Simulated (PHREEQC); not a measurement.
Part of a PHREEQC output (ion-association model, wateq4f.dat) (species under 1e-09 mol/kgw left out):

```
Initial solution 1.

-----------------------------Solution composition------------------------------

	Elements           Molality       Moles

	F                 8.000e-04   8.000e-04
	K                 4.000e-04   4.000e-04

----------------------------Description of solution----------------------------

                                       pH  =   3.667      Charge balance
                                       pe  =   4.000
                        Activity of water  =   1.000
                 Ionic strength (mol/kgw)  =   6.212e-04
                       Mass of water (kg)  =   1.000e+00
                 Total alkalinity (eq/kg)  =  -4.000e-04
                       Temperature (°C)  =  20.00
                  Electrical balance (eq)  =   2.581e-18
 Percent error, 100*(Cat-|An|)/(Cat+|An|)  =   0.00
                               Iterations  =   8
                                  Total H  = 1.110128e+02
                                  Total O  = 5.550622e+01

----------------------------Distribution of species----------------------------

                                               Log       Log       Log    mole V
   Species          Molality    Activity  Molality  Activity     Gamma  cm³/mol

   H+              2.212e-04   2.153e-04    -3.655    -3.667    -0.012      0.00
   H2O             5.551e+01   1.000e+00     1.744    -0.000     0.000     18.05
F             8.000e-04
   F-              6.208e-04   6.035e-04    -3.207    -3.219    -0.012     (0)
   HF              1.782e-04   1.782e-04    -3.749    -3.749     0.000     (0)
   HF2-            4.071e-07   3.958e-07    -6.390    -6.403    -0.012     (0)
   H2F2            9.892e-08   9.894e-08    -7.005    -7.005     0.000     (0)
K             4.000e-04
   K+              4.000e-04   3.889e-04    -3.398    -3.410    -0.012     (0)

------------------------------Saturation indices-------------------------------

  Phase               SI** log IAP   log K(293 K,   1 atm)

  H2(g)           -15.33    -18.46   -3.13  H2
  H2O(g)           -1.64     -0.00    1.64  H2O
  O2(g)           -54.24    -57.10   -2.85  O2

**For a gas, SI = log10(fugacity). Fugacity = pressure * phi / 1 atm.
  For ideal gases, phi = 1.
```

Problem. What share of the F does its main species hold, and what mean charge does dissolved F carry?

Solution. F- holds 78 % of the F; over all its species the charge per F is -0.78.

Precipitation was switched off in this run. Species that the database lacks are ignored. Rows of some solids may be left out of the saturation table. The pe isn't typed and stays at its default of 4, so the indices of metals, sulfur and redox gases mean little.
